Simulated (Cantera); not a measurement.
A Cantera script and what it prints.

```python
import numpy as np
import cantera as ct

gas_names = """
    SiC2 Si2C N2
""".split()
cond_names = """
    Si(cr) Si(L) SiC(b) C(gr) Si3N4(a)
""".split()


# ... load() reads the species with a 1 bar reference pressure and builds the phases ...
species = {s.name: s for s in load("nasa_gas.yaml", gas_names) + load("nasa_condensed.yaml", cond_names)}
# Each term lists the table entries of one substance; the one whose range holds T is used.
reactions = {
    'SiC2(g) + 3 Si = 2 Si2C(g)':
        [(-1, ['SiC2']), (-3, ['Si(cr)', 'Si(L)']), (2, ['Si2C'])],
    '3 SiC + 2 N2(g) = 3 C + Si3N4':
        [(-3, ['SiC(b)']), (-2, ['N2']), (3, ['C(gr)']), (1, ['Si3N4(a)'])],
}


def pick(names, T):
    return next(species[n] for n in names if species[n].thermo.min_temp <= T <= species[n].thermo.max_temp)


results = []
for label, terms in reactions.items():
    print(label)
    print("     T/K   dH/kJ  dS/(J/K)   dG/kJ   log10 K")
    for T in [300, 825, 925, 1025, 1125, 1225, 1325, 1425, 1525, 1625, 1725, 1825]:
        used = [(nu, pick(names, T)) for nu, names in terms]
        dH = sum(nu * s.thermo.h(T) for nu, s in used) / 1e6
        dS = sum(nu * s.thermo.s(T) for nu, s in used) / 1e3
        dG = dH - T * dS / 1e3
        logK = -dG * 1e6 / (ct.gas_constant * T * np.log(10))
        results.append((label, T, dH, dS, dG, logK, [s.name for _, s in used]))
        print(f"{T:8g} {dH:8.1f} {dS:8.1f} {dG:8.1f} {logK:8.2f}")
```

It prints:

```
SiC2(g) + 3 Si = 2 Si2C(g)
     T/K   dH/kJ  dS/(J/K)   dG/kJ   log10 K
     300    456.0    191.4    398.6   -69.41
     825    447.4    175.4    302.7   -19.17
     925    445.5    173.1    285.3   -16.11
    1025    443.5    171.1    268.1   -13.66
    1125    441.4    169.1    251.1   -11.66
    1225    439.2    167.3    234.3    -9.99
    1325    436.9    165.5    217.6    -8.58
    1425    434.5    163.7    201.2    -7.37
    1525    432.1    162.1    184.9    -6.33
    1625    429.6    160.5    168.8    -5.42
    1725    276.6     70.0    155.9    -4.72
    1825    274.6     68.8    149.0    -4.26
3 SiC + 2 N2(g) = 3 C + Si3N4
     T/K   dH/kJ  dS/(J/K)   dG/kJ   log10 K
     300   -525.1   -303.0   -434.2    75.61
     825   -528.6   -311.5   -271.6    17.20
     925   -527.8   -310.6   -240.5    13.58
    1025   -526.7   -309.4   -209.5    10.67
    1125   -525.1   -308.0   -178.6     8.29
    1225   -523.3   -306.5   -147.9     6.31
    1325   -521.2   -304.8   -117.3     4.62
    1425   -518.9   -303.2    -86.9     3.19
    1525   -516.5   -301.5    -56.7     1.94
    1625   -514.0   -299.9    -26.6     0.86
    1725   -511.3   -298.4      3.3    -0.10
    1825   -508.7   -296.8     33.1    -0.95
```

Cantera with NASA thermochemical tables; ideal gases at 1 bar, condensed phases pure. Condensed species are held in their standard states even where they would react or evaporate.
